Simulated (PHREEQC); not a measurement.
PHREEQC input (ion-association model, wateq4f.dat):

```
SOLUTION 1
  temp 25
  units mmol/kgw
  pH 7 charge
  Cl 12.86
  Fe(3) 1.3
  Cu(2) 4.4
  C(4) 1
  Na 2.24
  S(6) 0.54
END
```

Output (species under 1e-08 mol/kgw left out):

```
Initial solution 1.

-----------------------------Solution composition------------------------------

	Elements           Molality       Moles

	C(4)              1.000e-03   1.000e-03
	Cl                1.286e-02   1.286e-02
	Cu(2)             4.400e-03   4.400e-03
	Fe(3)             1.300e-03   1.300e-03
	Na                2.240e-03   2.240e-03
	S(6)              5.400e-04   5.400e-04

----------------------------Description of solution----------------------------

                                       pH  =   3.362      Charge balance
                                       pe  =   4.000
                        Activity of water  =   1.000
                 Ionic strength (mol/kgw)  =   1.928e-02
                       Mass of water (kg)  =   1.000e+00
                 Total alkalinity (eq/kg)  =  -1.600e-03
                       Total CO2 (mol/kg)  =   1.000e-03
                       Temperature (°C)  =  25.00
                  Electrical balance (eq)  =   3.281e-14
 Percent error, 100*(Cat-|An|)/(Cat+|An|)  =   0.00
                               Iterations  =  11
                                  Total H  = 1.110144e+02
                                  Total O  = 5.551187e+01

----------------------------Distribution of species----------------------------

                                               Log       Log       Log    mole V
   Species          Molality    Activity  Molality  Activity     Gamma  cm³/mol

   H+              4.877e-04   4.345e-04    -3.312    -3.362    -0.050      0.00
   H2O             5.551e+01   9.996e-01     1.744    -0.000     0.000     18.07
C(4)          1.000e-03
   CO2             9.973e-04   1.002e-03    -3.001    -2.999     0.002     (0)
   CuHCO3+         1.484e-06   1.295e-06    -5.829    -5.888    -0.059     (0)
   HCO3-           1.168e-06   1.025e-06    -5.932    -5.989    -0.057     (0)
Cl            1.286e-02
   Cl-             1.276e-02   1.109e-02    -1.894    -1.955    -0.061     (0)
   CuCl+           8.636e-05   7.524e-05    -4.064    -4.124    -0.060     (0)
   FeCl+2          1.544e-05   9.076e-06    -4.811    -5.042    -0.231     (0)
   FeCl2+          5.153e-07   4.496e-07    -6.288    -6.347    -0.059     (0)
   CuCl2           4.461e-07   4.481e-07    -6.351    -6.349     0.002     (0)
Cu(2)         4.400e-03
   Cu+2            4.206e-03   2.520e-03    -2.376    -2.599    -0.222     (0)
   CuSO4           1.056e-04   1.061e-04    -3.976    -3.974     0.002     (0)
   CuCl+           8.636e-05   7.524e-05    -4.064    -4.124    -0.060     (0)
   CuHCO3+         1.484e-06   1.295e-06    -5.829    -5.888    -0.059     (0)
   CuCl2           4.461e-07   4.481e-07    -6.351    -6.349     0.002     (0)
   CuOH+           6.656e-08   5.799e-08    -7.177    -7.237    -0.060     (0)
Fe(3)         1.300e-03
   FeOH+2          6.846e-04   4.025e-04    -3.165    -3.395    -0.231     (0)
   Fe(OH)2+        3.495e-04   3.067e-04    -3.457    -3.513    -0.057     (0)
   Fe+3            7.670e-05   2.710e-05    -4.115    -4.567    -0.452     (0)
   FeSO4+          6.997e-05   6.127e-05    -4.155    -4.213    -0.058     (0)
   Fe2(OH)2+4      3.866e-05   4.361e-06    -4.413    -5.360    -0.948     (0)
   FeCl+2          1.544e-05   9.076e-06    -4.811    -5.042    -0.231     (0)
   Fe3(OH)4+5      8.453e-06   2.794e-07    -5.073    -6.554    -1.481     (0)
   FeCl2+          5.153e-07   4.496e-07    -6.288    -6.347    -0.059     (0)
   Fe(SO4)2-       3.168e-07   2.764e-07    -6.499    -6.558    -0.059     (0)
   FeHSO4+2        1.230e-07   7.129e-08    -6.910    -7.147    -0.237     (0)
   Fe(OH)3         9.049e-08   9.089e-08    -7.043    -7.041     0.002     (0)
Na            2.240e-03
   Na+             2.238e-03   1.956e-03    -2.650    -2.709    -0.058     (0)
   NaSO4-          2.304e-06   2.021e-06    -5.638    -5.694    -0.057     (0)
S(6)          5.400e-04
   SO4-2           3.513e-04   2.062e-04    -3.454    -3.686    -0.231     (0)
   CuSO4           1.056e-04   1.061e-04    -3.976    -3.974     0.002     (0)
   FeSO4+          6.997e-05   6.127e-05    -4.155    -4.213    -0.058     (0)
   HSO4-           9.973e-06   8.711e-06    -5.001    -5.060    -0.059     (0)
   NaSO4-          2.304e-06   2.021e-06    -5.638    -5.694    -0.057     (0)
   Fe(SO4)2-       3.168e-07   2.764e-07    -6.499    -6.558    -0.059     (0)
   FeHSO4+2        1.230e-07   7.129e-08    -6.910    -7.147    -0.237     (0)

------------------------------Saturation indices-------------------------------

  Phase               SI** log IAP   log K(298 K,   1 atm)

  Antlerite        -6.32      1.97    8.29  Cu3(OH)4SO4
  Atacamite        -4.41      2.93    7.34  Cu2(OH)3Cl
  Azurite         -10.08     -6.33    3.75  Cu3(OH)2(CO3)2
  Brochantite      -9.25      6.09   15.34  Cu4(OH)6SO4
  Chalcanthite     -3.65     -6.29   -2.64  CuSO4:5H2O
  CO2(g)           -1.53     -3.00   -1.47  CO2
  Cu(OH)2          -4.51      4.13    8.64  Cu(OH)2
  CuCO3            -5.92    -15.55   -9.63  CuCO3
  CuOCuSO4        -13.69     -2.16   11.53  CuO:CuSO4
  CuSO4            -9.29     -6.28    3.01  CuSO4
  Fe(OH)2.7Cl.3     6.96      3.92   -3.04  Fe(OH)2.7Cl0.3
  Fe(OH)3(a)        0.63      5.52    4.89  Fe(OH)3
  Goethite          6.52      5.52   -1.00  FeOOH
  H2(g)           -14.72    -17.87   -3.15  H2
  H2O(g)           -1.51     -0.00    1.51  H2O
  Halite           -6.25     -4.66    1.58  NaCl
  Hematite         15.05     11.04   -4.01  Fe2O3
  Jarosite-Na       1.67     -3.61   -5.28  NaFe3(SO4)2(OH)6
  JarositeH         1.13     -4.26   -5.39  (H3O)Fe3(SO4)2(OH)6
  Langite         -10.70      6.09   16.79  Cu4(OH)6SO4:H2O
  Maghemite         4.65     11.04    6.39  Fe2O3
  Malachite        -6.25     -1.10    5.15  Cu2(OH)2CO3
  Melanothallite  -10.24     -6.51    3.73  CuCl2
  Mirabilite       -7.99     -9.10   -1.11  Na2SO4:10H2O
  Nahcolite        -8.15     -8.70   -0.55  NaHCO3
  Natron          -17.06    -18.38   -1.31  Na2CO3:10H2O
  O2(g)           -53.74    -56.63   -2.89  O2
  Tenorite         -3.49      4.13    7.62  CuO
  Thenardite       -8.92     -9.10   -0.18  Na2SO4
  Thermonatrite   -18.50    -18.37    0.12  Na2CO3:H2O
  Trona           -26.28    -27.07   -0.80  NaHCO3:Na2CO3:2H2O

**For a gas, SI = log10(fugacity). Fugacity = pressure * phi / 1 atm.
  For ideal gases, phi = 1.
```

Precipitation was switched off in this run. Saturation is exceeded, for instance for Fe(OH)3(a), Jarosite-Na; the values hold only as long as no solid forms. Rows of some solids may be left out of the saturation table. The pe isn't typed and stays at its default of 4, so the indices of metals, sulfur and redox gases mean little.
